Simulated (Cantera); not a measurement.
A freely propagating, adiabatic, planar premixed flame of C₂H₆ : O₂ : N₂ = 1 : 2.5 : 7 (molar parts), unburnt at 548 K and 90.0 Torr; mixture-averaged transport, grid criteria slope 0.08 and curve 0.16, no radiation.

Cantera simulation using GRI-Mech 3.0 (53 species, 325 reactions); the numbers are that mechanism's predictions, not measurements. Burning velocities carry a grid error of a few per cent, more on coarse grids.

How do the results move with these cheaper or finer settings: unity-Lewis-number transport; multicomponent transport; multicomponent+Soret transport; grid criteria slope 0.5, curve 1; grid criteria slope 0.25, curve 0.5; grid criteria slope 0.03, curve 0.06?


```csv
setting,laminar burning velocity,thermal thickness,peak x(HCN),peak x(C₂H),grid points
as above,163 cm/s,1.90 mm,3.86e-5,1.99e-5,158
unity-Lewis-number transport,108 cm/s,2.40 mm,3.58e-5,1.31e-5,154
multicomponent transport,163 cm/s,1.93 mm,3.88e-5,1.98e-5,158
multicomponent+Soret transport,161 cm/s,1.91 mm,3.81e-5,1.97e-5,159
"grid criteria slope 0.5, curve 1",175 cm/s,2.10 mm,3.78e-5,1.91e-5,51
"grid criteria slope 0.25, curve 0.5",170 cm/s,1.97 mm,3.82e-5,2.01e-5,74
"grid criteria slope 0.03, curve 0.06",163 cm/s,1.87 mm,3.82e-5,2.00e-5,368
```
The base run took roughly 50 core-seconds.
Unity Lewis numbers drop preferential diffusion, which matters most where H2 and H carry the flame; Soret adds thermal diffusion.
